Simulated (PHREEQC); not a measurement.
PHREEQC input (ion-association model, wateq4f.dat):

```
SOLUTION 1
  temp 25
  units mol/kgw
  pH 7 charge
  F 0.11197
  N(-3) 0.00097
  B 0.01
END
```

Output:

```
Initial solution 1.

-----------------------------Solution composition------------------------------

	Elements           Molality       Moles

	B                 1.000e-02   1.000e-02
	F                 1.120e-01   1.120e-01
	N(-3)             9.700e-04   9.700e-04

----------------------------Description of solution----------------------------

                                       pH  =   1.928      Charge balance
                                       pe  =   4.000
                        Activity of water  =   0.999
                 Ionic strength (mol/kgw)  =   1.406e-02
                       Mass of water (kg)  =   1.000e+00
                 Total alkalinity (eq/kg)  =  -1.110e-01
                       Temperature (°C)  =  25.00
                  Electrical balance (eq)  =  -9.792e-13
 Percent error, 100*(Cat-|An|)/(Cat+|An|)  =  -0.00
                               Iterations  =   9
                                  Total H  = 1.110975e+02
                                  Total O  = 5.550629e+01

----------------------------Distribution of species----------------------------

                                               Log       Log       Log    mole V
   Species          Molality    Activity  Molality  Activity     Gamma  cm³/mol

   H+              1.309e-02   1.181e-02    -1.883    -1.928    -0.045      0.00
   OH-             9.567e-13   8.464e-13   -12.019   -12.072    -0.053     (0)
   H2O             5.551e+01   9.985e-01     1.744    -0.001     0.000     18.07
B             1.000e-02
   BF4-            9.929e-03   8.746e-03    -2.003    -2.058    -0.055     (0)
   BF3OH-          6.897e-05   6.075e-05    -4.161    -4.216    -0.055     (0)
   BF2(OH)2-       1.780e-06   1.568e-06    -5.750    -5.805    -0.055     (0)
   H3BO3           3.470e-07   3.481e-07    -6.460    -6.458     0.001     (0)
   BF(OH)3-        4.701e-10   4.141e-10    -9.328    -9.383    -0.055     (0)
   H2BO3-          1.926e-14   1.696e-14   -13.715   -13.771    -0.055     (0)
F             1.120e-01
   HF              5.275e-02   5.292e-02    -1.278    -1.276     0.001     (0)
   BF4-            9.929e-03   8.746e-03    -2.003    -2.058    -0.055     (0)
   H2F2            7.274e-03   7.298e-03    -2.138    -2.137     0.001     (0)
   F-              3.377e-03   2.988e-03    -2.471    -2.525    -0.053     (0)
   HF2-            6.857e-04   6.066e-04    -3.164    -3.217    -0.053     (0)
   BF3OH-          6.897e-05   6.075e-05    -4.161    -4.216    -0.055     (0)
   BF2(OH)2-       1.780e-06   1.568e-06    -5.750    -5.805    -0.055     (0)
   BF(OH)3-        4.701e-10   4.141e-10    -9.328    -9.383    -0.055     (0)
H(0)          1.968e-15
   H2              9.842e-16   9.874e-16   -15.007   -15.006     0.001     (0)
N(-3)         9.700e-04
   NH4+            9.700e-04   8.607e-04    -3.013    -3.065    -0.052     (0)
   NH3             4.153e-11   4.153e-11   -10.382   -10.382     0.000     (0)
O(0)          0.000e+00
   O2              0.000e+00   0.000e+00   -62.372   -62.370     0.001     (0)

------------------------------Saturation indices-------------------------------

  Phase               SI** log IAP   log K(298 K,   1 atm)

  H2(g)           -11.86    -15.01   -3.15  H2
  H2O(g)           -1.51     -0.00    1.51  H2O
  NH3(g)          -12.15    -10.38    1.77  NH3
  O2(g)           -59.48    -62.37   -2.89  O2

**For a gas, SI = log10(fugacity). Fugacity = pressure * phi / 1 atm.
  For ideal gases, phi = 1.
```

No solid was allowed to form. wateq4f.dat counts part of the HF as a dimer, H2F2, which phreeqc.dat doesn't know; its constant is uncertain. Real BF4- forms and hydrolyses slowly; the run takes it at equilibrium. Rows of some solids may be left out of the saturation table. The pe isn't typed and stays at its default of 4, so the indices of metals, sulfur and redox gases mean little.
